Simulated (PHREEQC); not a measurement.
Part of a PHREEQC output (ion-association model, phreeqc.dat) (species under 1e-09 mol/kgw left out):

```
Initial solution 1.

-----------------------------Solution composition------------------------------

	Elements           Molality       Moles

	F                 2.956e-02   2.956e-02
	N(-3)             1.452e-02   1.452e-02
	S(6)              5.800e-04   5.800e-04
	Si                2.600e-04   2.600e-04

----------------------------Description of solution----------------------------

                                       pH  =   3.637      Charge balance
                                       pe  =   4.000
    Specific Conductance (µS/cm,  92°C)  = 5046
                        Density (g/cm³)  =   0.96440
                               Volume (L)  =   1.03785
                        Activity of water  =   0.999
                 Ionic strength (mol/kgw)  =   1.547e-02
                       Mass of water (kg)  =   1.000e+00
                 Total alkalinity (eq/kg)  =  -1.620e-02
                       Temperature (°C)  =  92.00
                  Electrical balance (eq)  =  -5.421e-19
 Percent error, 100*(Cat-|An|)/(Cat+|An|)  =  -0.00
                               Iterations  =  19
                                  Total H  = 1.110857e+02
                                  Total O  = 5.550855e+01

----------------------------Distribution of species----------------------------

                                               Log       Log       Log    mole V
   Species          Molality    Activity  Molality  Activity     Gamma  cm³/mol

   H+              2.603e-04   2.304e-04    -3.585    -3.637    -0.053      0.00
   OH-             2.141e-09   1.849e-09    -8.669    -8.733    -0.064     -5.15
   H2O             5.551e+01   9.993e-01     1.744    -0.000     0.000     18.69
F             2.956e-02
   HF              1.415e-02   1.420e-02    -1.849    -1.848     0.002     14.05
   F-              1.243e-02   1.073e-02    -1.906    -1.969    -0.064     -3.27
   HF2-            7.212e-04   6.248e-04    -3.142    -3.204    -0.062     22.04
   SiF6-2          2.565e-04   1.471e-04    -3.591    -3.832    -0.241     41.63
N(-3)         1.452e-02
   NH4+            1.447e-02   1.242e-02    -1.840    -1.906    -0.066     17.67
   NH4SO4-         5.149e-05   4.461e-05    -4.288    -4.351    -0.062     47.96
   NH3             1.410e-06   1.415e-06    -5.851    -5.849     0.002     23.88
S(6)          5.800e-04
   SO4-2           4.866e-04   2.787e-04    -3.313    -3.555    -0.242     14.45
   NH4SO4-         5.149e-05   4.461e-05    -4.288    -4.351    -0.062     47.96
   HSO4-           4.186e-05   3.627e-05    -4.378    -4.441    -0.062     41.16
Si            2.600e-04
   SiF6-2          2.565e-04   1.471e-04    -3.591    -3.832    -0.241     41.63
   H4SiO4          3.450e-06   3.463e-06    -5.462    -5.461     0.002     49.03

------------------------------Saturation indices-------------------------------

  Phase               SI** log IAP   log K(365 K,   1 atm)

  Chalcedony       -2.54     -5.46   -2.92  SiO2
  H2(g)           -15.55    -18.66   -3.11  H2
  H2O(g)           -0.13     -0.00    0.13  H2O
  NH3(g)           -6.55     -5.85    0.70  NH3
  O2(g)           -34.29    -37.40   -3.11  O2
  Quartz           -2.29     -5.46   -3.17  SiO2
  SiO2(a)          -3.20     -5.46   -2.26  SiO2

**For a gas, SI = log10(fugacity). Fugacity = pressure * phi / 1 atm.
  For ideal gases, phi = 1.
```

Q: What share of the S does its main species hold, and what mean charge does dissolved S carry?

A: SO4-2 holds 84 % of the S; over all its species the charge per S is -1.84.

Precipitation was switched off in this run. Species that the database lacks are ignored. Away from 25 °C the constants follow the database's enthalpies or fits; those with neither stay at their 25 °C values. SiF6-2 is the database's only silicon fluoride. Rows of some solids may be left out of the saturation table. The pe isn't typed and stays at its default of 4, so the indices of metals, sulfur and redox gases mean little. The printed conductance leaves out ions that have no diffusion coefficient in the database. Solids whose constants lack an enthalpy keep their 25 °C log K in the table.
